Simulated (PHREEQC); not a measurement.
PHREEQC input (ion-association model, phreeqc.dat):

```
SOLUTION_MASTER_SPECIES
  Tma  Tma+  0  Tma  74.145  # tetramethylammonium, taken as a free cation
SOLUTION_SPECIES
  Tma+ = Tma+
    -log_k 0
    -gamma 4.0 0
SOLUTION 1
  temp 70
  units mmol/kgw
  pH 7 charge
  F 6.71
  Tma 0.31
  Si 0.0056
END
```

Output (species under 1e-08 mol/kgw left out):

```
Initial solution 1.

-----------------------------Solution composition------------------------------

	Elements           Molality       Moles

	F                 6.710e-03   6.710e-03
	Si                5.600e-06   5.600e-06
	Tma               3.100e-04   3.100e-04

----------------------------Description of solution----------------------------

                                       pH  =   2.965      Charge balance
                                       pe  =   4.000
    Specific Conductance (µS/cm,  70°C)  = 1009
                        Density (g/cm³)  =   0.97785
                               Volume (L)  =   1.02282
                        Activity of water  =   1.000
                 Ionic strength (mol/kgw)  =   1.443e-03
                       Mass of water (kg)  =   1.000e+00
                 Total alkalinity (eq/kg)  =  -6.400e-03
                       Temperature (°C)  =  70.00
                  Electrical balance (eq)  =  -4.283e-18
 Percent error, 100*(Cat-|An|)/(Cat+|An|)  =  -0.00
                               Iterations  =  14
                                  Total H  = 1.110188e+02
                                  Total O  = 5.550623e+01

----------------------------Distribution of species----------------------------

                                               Log       Log       Log    mole V
   Species          Molality    Activity  Molality  Activity     Gamma  cm³/mol

   H+              1.131e-03   1.083e-03    -2.946    -2.965    -0.019      0.00
   H2O             5.551e+01   9.999e-01     1.744    -0.000     0.000     18.43
F             6.710e-03
   HF              5.230e-03   5.232e-03    -2.281    -2.281     0.000     13.74
   F-              1.406e-03   1.342e-03    -2.852    -2.872    -0.020     -2.18
   HF2-            3.218e-05   3.072e-05    -4.492    -4.513    -0.020     22.49
   SiF6-2          1.599e-06   1.331e-06    -5.796    -5.876    -0.080     42.53
Si            5.600e-06
   H4SiO4          4.001e-06   4.002e-06    -5.398    -5.398     0.000     49.70
   SiF6-2          1.599e-06   1.331e-06    -5.796    -5.876    -0.080     42.53
Tma           3.100e-04
   Tma+            3.100e-04   2.959e-04    -3.509    -3.529    -0.020     (0)

------------------------------Saturation indices-------------------------------

  Phase               SI** log IAP   log K(343 K,   1 atm)

  Chalcedony       -2.30     -5.40   -3.10  SiO2
  H2(g)           -14.11    -17.25   -3.14  H2
  H2O(g)           -0.52     -0.00    0.51  H2O
  O2(g)           -42.17    -45.26   -3.09  O2
  Quartz           -1.99     -5.40   -3.40  SiO2
  SiO2(a)          -3.01     -5.40   -2.39  SiO2

**For a gas, SI = log10(fugacity). Fugacity = pressure * phi / 1 atm.
  For ideal gases, phi = 1.
```

This is a speciation only: nothing precipitates in the calculation. (CH3)4N+ isn't in the database: it is added as a free cation with an ion size of 4 Å. Away from 25 °C the constants follow the database's enthalpies or fits; those with neither stay at their 25 °C values. SiF6-2 is the database's only silicon fluoride. Rows of some solids may be left out of the saturation table. The pe isn't typed and stays at its default of 4, so the indices of metals, sulfur and redox gases mean little. The printed conductance leaves out ions that have no diffusion coefficient in the database. Solids whose constants lack an enthalpy keep their 25 °C log K in the table.
